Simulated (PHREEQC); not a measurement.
PHREEQC input (ion-association model, phreeqc.dat):

```
SOLUTION 1
  temp 25
  units mol/kgw
  pH 7 charge
  F 0.01048
  N(-3) 0.0026
  Si 0.00053
  S(6) 5e-06
  C(4) 1 CO2(g) -2
END
```

Output (species under 1e-10 mol/kgw left out):

```
Initial solution 1.

-----------------------------Solution composition------------------------------

	Elements           Molality       Moles

	C(4)              3.401e-04   3.401e-04  Equilibrium with CO2(g)
	F                 1.048e-02   1.048e-02
	N(-3)             2.600e-03   2.600e-03
	S(6)              5.000e-06   5.000e-06
	Si                5.300e-04   5.300e-04

----------------------------Description of solution----------------------------

                                       pH  =   2.931      Charge balance
                                       pe  =   4.000
    Specific Conductance (µS/cm,  25°C)  = 744
                        Density (g/cm³)  =   0.99719
                               Volume (L)  =   1.00310
                        Activity of water  =   1.000
                 Ionic strength (mol/kgw)  =   4.386e-03
                       Mass of water (kg)  =   1.000e+00
                 Total alkalinity (eq/kg)  =  -7.890e-03
                       Total CO2 (mol/kg)  =   3.401e-04
                       Temperature (°C)  =  25.00
                  Electrical balance (eq)  =  -4.558e-12
 Percent error, 100*(Cat-|An|)/(Cat+|An|)  =  -0.00
                               Iterations  =  18
                                  Total H  = 1.110286e+02
                                  Total O  = 5.550692e+01

----------------------------Distribution of species----------------------------

                                               Log       Log       Log    mole V
   Species          Molality    Activity  Molality  Activity     Gamma  cm³/mol

   H+              1.252e-03   1.173e-03    -2.902    -2.931    -0.028      0.00
   H2O             5.551e+01   9.998e-01     1.744    -0.000     0.000     18.07
C(4)          3.401e-04
   CO2             3.399e-04   3.403e-04    -3.469    -3.468     0.000     34.43
   HCO3-           1.383e-07   1.290e-07    -6.859    -6.889    -0.030     24.72
   (CO2)2          2.123e-09   2.125e-09    -8.673    -8.673     0.000     68.87
F             1.048e-02
   HF              4.473e-03   4.478e-03    -2.349    -2.349     0.000     12.50
   F-              2.736e-03   2.545e-03    -2.563    -2.594    -0.031     -1.28
   SiF6-2          5.295e-04   4.000e-04    -3.276    -3.398    -0.122     42.70
   HF2-            4.697e-05   4.373e-05    -4.328    -4.359    -0.031     22.09
N(-3)         2.600e-03
   NH4+            2.600e-03   2.415e-03    -2.585    -2.617    -0.032     17.99
   NH4SO4-         1.129e-07   1.051e-07    -6.947    -6.978    -0.031     37.65
   NH3             1.172e-09   1.173e-09    -8.931    -8.931     0.000     24.42
S(6)          5.000e-06
   SO4-2           4.473e-06   3.378e-06    -5.349    -5.471    -0.122     14.64
   HSO4-           4.137e-07   3.852e-07    -6.383    -6.414    -0.031     40.31
   NH4SO4-         1.129e-07   1.051e-07    -6.947    -6.978    -0.031     37.65
Si            5.300e-04
   SiF6-2          5.295e-04   4.000e-04    -3.276    -3.398    -0.122     42.70
   H4SiO4          5.124e-07   5.129e-07    -6.290    -6.290     0.000     52.08

------------------------------Saturation indices-------------------------------

  Phase               SI** log IAP   log K(298 K,   1 atm)

  Chalcedony       -2.74     -6.29   -3.55  SiO2
  CO2(g)           -2.00     -3.47   -1.47  CO2	 Pressure   0.0 atm, phi 1.000
  H2(g)           -13.91    -17.01   -3.10  H2
  H2O(g)           -1.50     -0.00    1.50  H2O
  NH3(g)          -10.73     -8.93    1.80  NH3
  O2(g)           -55.46    -58.36   -2.89  O2
  Quartz           -2.31     -6.29   -3.98  SiO2
  SiO2(a)          -3.58     -6.29   -2.71  SiO2

**For a gas, SI = log10(fugacity). Fugacity = pressure * phi / 1 atm.
  For ideal gases, phi = 1.
```

Precipitation was switched off in this run. Species that the database lacks are ignored. SiF6-2 is the database's only silicon fluoride. Rows of some solids may be left out of the saturation table. The pe isn't typed and stays at its default of 4, so the indices of metals, sulfur and redox gases mean little. The printed conductance leaves out ions that have no diffusion coefficient in the database.
